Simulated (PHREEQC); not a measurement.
Part of a PHREEQC output (ion-association model, phreeqc.dat) (species under 1e-09 mol/kgw left out):

```
Initial solution 1.

-----------------------------Solution composition------------------------------

	Elements           Molality       Moles

	Cl                3.320e-02   3.320e-02
	K                 2.200e-03   2.200e-03
	N(-3)             3.100e-02   3.100e-02
	Na                1.740e-03   1.740e-03
	S(6)              8.700e-04   8.700e-04

----------------------------Description of solution----------------------------

                                       pH  =   5.459      Charge balance
                                       pe  =   4.000
    Specific Conductance (µS/cm,  25°C)  = 4587
                        Density (g/cm³)  =   0.99779
                               Volume (L)  =   1.00416
                        Activity of water  =   0.999
                 Ionic strength (mol/kgw)  =   3.551e-02
                       Mass of water (kg)  =   1.000e+00
                 Total alkalinity (eq/kg)  =   8.455e-15
                       Temperature (°C)  =  25.00
                  Electrical balance (eq)  =   1.655e-12
 Percent error, 100*(Cat-|An|)/(Cat+|An|)  =   0.00
                               Iterations  =   6
                                  Total H  = 1.111364e+02
                                  Total O  = 5.550970e+01

----------------------------Distribution of species----------------------------

                                               Log       Log       Log    mole V
   Species          Molality    Activity  Molality  Activity     Gamma  cm³/mol

   H+              4.003e-06   3.473e-06    -5.398    -5.459    -0.062      0.00
   OH-             3.492e-09   2.911e-09    -8.457    -8.536    -0.079     -3.92
   H2O             5.551e+01   9.988e-01     1.744    -0.001     0.000     18.07
Cl            3.320e-02
   Cl-             3.320e-02   2.775e-02    -1.479    -1.557    -0.078     18.22
K             2.200e-03
   K+              2.194e-03   1.832e-03    -2.659    -2.737    -0.078      9.14
   KSO4-           5.537e-06   4.691e-06    -5.257    -5.329    -0.072     34.25
N(-3)         3.100e-02
   NH4+            3.085e-02   2.547e-02    -1.511    -1.594    -0.083     18.09
   NH4SO4-         1.423e-04   1.196e-04    -3.847    -3.922    -0.075     37.84
   NH3             4.146e-06   4.180e-06    -5.382    -5.379     0.004     24.42
Na            1.740e-03
   Na+             1.737e-03   1.465e-03    -2.760    -2.834    -0.074     -1.26
   NaSO4-          3.160e-06   2.677e-06    -5.500    -5.572    -0.072     15.12
S(6)          8.700e-04
   SO4-2           7.189e-04   3.645e-04    -3.143    -3.438    -0.295     15.10
   NH4SO4-         1.423e-04   1.196e-04    -3.847    -3.922    -0.075     37.84
   KSO4-           5.537e-06   4.691e-06    -5.257    -5.329    -0.072     34.25
   NaSO4-          3.160e-06   2.677e-06    -5.500    -5.572    -0.072     15.12
   HSO4-           1.464e-07   1.231e-07    -6.834    -6.910    -0.075     40.42

------------------------------Saturation indices-------------------------------

  Phase               SI** log IAP   log K(298 K,   1 atm)

  H2(g)           -18.97    -22.07   -3.10  H2
  H2O(g)           -1.50     -0.00    1.50  H2O
  Halite           -5.96     -4.39    1.57  NaCl
  NH3(g)           -7.18     -5.38    1.80  NH3
  O2(g)           -45.35    -48.24   -2.89  O2
  Sylvite          -5.19     -4.29    0.90  KCl

**For a gas, SI = log10(fugacity). Fugacity = pressure * phi / 1 atm.
  For ideal gases, phi = 1.
```

**Question.** What share of the S does its main species hold, and what mean charge does dissolved S carry?

**Answer.** SO4-2 holds 83 % of the S; over all its species the charge per S is -1.83.

No solid was allowed to form. Complexes and solids missing from the database can't appear. Rows of some solids may be left out of the saturation table. The pe isn't typed and stays at its default of 4, so the indices of metals, sulfur and redox gases mean little.
